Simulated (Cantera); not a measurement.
A freely propagating, adiabatic, planar premixed flame of C₂H₄ : O₂ : N₂ = 0.79 : 3.61 : 13.6 (molar parts), equivalence ratio 0.66, unburnt at 648 K and 8.10 bar; mixture-averaged transport, grid criteria slope 0.08 and curve 0.16, no radiation.

Cantera simulation using GRI-Mech 3.0 (53 species, 325 reactions); the numbers are that mechanism's predictions, not measurements. GRI-Mech 3.0 was tuned for natural gas; its chemistry of ethylene as a main component is partial and can be far from experiment. Burning velocities carry a grid error of a few per cent, more on coarse grids.

Task: Predict: laminar burning velocity; thermal thickness; peak x(CH₂CO); peak x(HCN); peak x(CH₄); peak x(CH₂O).

Result: 
```
Item                          Value
------------------------  ---------
laminar burning velocity   101 cm/s
thermal thickness         0.0524 mm
peak x(CH₂CO)               0.00252
peak x(HCN)                 2.09e-7
peak x(CH₄)                0.000501
peak x(CH₂O)                0.00127
```
